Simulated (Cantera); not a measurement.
**Reactions in the system N-Nb-O**

Source: NASA polynomial tables (part measured, part estimated), evaluated in Cantera. Values are per mole of reaction as written; species without (g) are pure solids or liquids, kept so even where they would boil at 1 bar. NbO: taken at fixed stoichiometry.

N(g) + 2 NbO2 → NO2(g) + 2 NbO

```csv
T (K),ΔH° (kJ),ΔS° (J/K),ΔG° (kJ),log10 K,condensed phases
300,312.1,69.8,291.1,-50.69,"NbO2(s), NbO(s)"
1823,266.4,18.2,233.3,-6.68,"NbO2(s), NbO(s)"
1923,265.4,17.6,231.5,-6.29,"NbO2(s), NbO(s)"
2023,264.6,17.2,229.8,-5.93,"NbO2(s), NbO(s)"
2123,264.0,16.9,228.1,-5.61,"NbO2(s), NbO(s)"
2223,249.2,8.9,229.5,-5.39,"NbO2(l), NbO(l)"
2323,246.8,7.8,228.6,-5.14,"NbO2(l), NbO(l)"
```
